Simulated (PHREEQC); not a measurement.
Consider water at 25 °C with 0.02 mol/kgw Na3PO4 and 0.00012 mol/kgw KBr. It is in equilibrium with CO2 at log p = 0 (atm). Otherwise closed; pH follows from the charge balance.

Equilibrium calculation in PHREEQC: ion-association model, phreeqc.dat.

Each row changes one thing in this solution. This is a speciation only: nothing precipitates in the calculation.

```csv
case,pH,ionic strength (mol/kgw),HCO3- (mol/kgw),H2PO4- (mol/kgw),HPO4-2 (mol/kgw),NaHCO3 (mol/kgw)
as made,6.28,0.0628,0.0354,0.0162,0.00363,0.000767
KBr from 0.00012 to 1.2e-05 mol/kgw,6.28,0.0627,0.0354,0.0162,0.00363,0.000767
diluted 100-fold with water,4.45,___,0.000437,0.000199,3.79e-7,1.39e-7
diluted 10-fold with water,5.38,0.00604,0.00396,0.00196,3.77e-5,___
diluted 5-fold with water,5.67,0.0121,0.00780,0.00384,0.000154,4.20e-5
KBr from 0.00012 to 0.00018 mol/kgw,6.28,0.0629,0.0354,0.0162,0.00363,0.000767
0.027 mol/kgw CO2 added,6.28,0.0628,0.0354,0.0162,0.00363,0.000767
```

### Question
Some entries are withheld; supply them.

### Answer

- diluted 100-fold with water, ionic strength (mol/kgw): 0.000638
- diluted 10-fold with water, NaHCO3 (mol/kgw): 1.13e-5

Complexes and solids missing from the database can't appear.
